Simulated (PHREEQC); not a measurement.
Nickel, zinc or cadmium bath: speciation

Dissolve 0.017 mol/kgw ZnSO4, 4.1e-05 mol/kgw NaOH, 0.00011 mol/kgw HCl and 0.0017 mol/kgw AlCl3 at 25 °C. Closed to the air; pH follows from the charge balance.

Equilibrium calculation in PHREEQC: ion-association model, phreeqc.dat.

Give the saturation index SI = log(IAP/K) of Zn(OH)2(e) (Zn(OH)2), Al(OH)3(a) (Al(OH)3), Gibbsite (Al(OH)3), before anything precipitates. Which could form?

Zn(OH)2(e) -5.31; Al(OH)3(a) -2.25; Gibbsite +0.44. Supersaturated: Gibbsite. (pH 4.23.)
